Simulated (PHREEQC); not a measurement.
Make-up at 25 °C: 0.0016 mol HNO3, 0.00016 mol NaCl and 0.0024 mol MgCl2 per kg of water. It is in equilibrium with CO2 at log p = -3.4 (atm). Otherwise closed; pH follows from the charge balance.

Equilibrium calculation in PHREEQC: ion-association model, wateq4f.dat.

Each row changes one thing in this solution. Precipitation was switched off in this run.

```csv
case,pH,HCO3- (mol/kgw),MgHCO3+ (mol/kgw),SI of Magnesite (MgCO3),SI of Brucite (Mg(OH)2)
as made,2.83,4.52e-9,8.75e-11,-10.64,-13.96
diluted 5-fold with water,3.51,(withheld),9.64e-11,-9.89,-13.21
MgCl2 from 0.0024 to 0.0012 mol/kgw,2.83,4.36e-9,4.54e-11,-10.92,-14.24
diluted 100-fold with water,4.79,3.76e-7,(withheld),-8.58,-11.90
NaCl left out,2.83,(withheld),8.76e-11,-10.63,-13.96
HNO3 left out,5.60,2.64e-6,(withheld),-5.08,-8.40
MgCl2 from 0.0024 to 0.00048 mol/kgw,2.82,4.24e-9,1.87e-11,-11.30,-14.62
HNO3 from 0.0016 to 0.0032 mol/kgw,2.54,(withheld),4.32e-11,-11.24,-14.56
```

**Question.** Complete the blanks.

**Answer.** 
- diluted 5-fold with water, HCO3- (mol/kgw): 2.06e-8
- diluted 100-fold with water, MgHCO3+ (mol/kgw): 1.01e-10
- NaCl left out, HCO3- (mol/kgw): 4.51e-9
- HNO3 left out, MgHCO3+ (mol/kgw): 5.26e-8
- HNO3 from 0.0016 to 0.0032 mol/kgw, HCO3- (mol/kgw): 2.29e-9
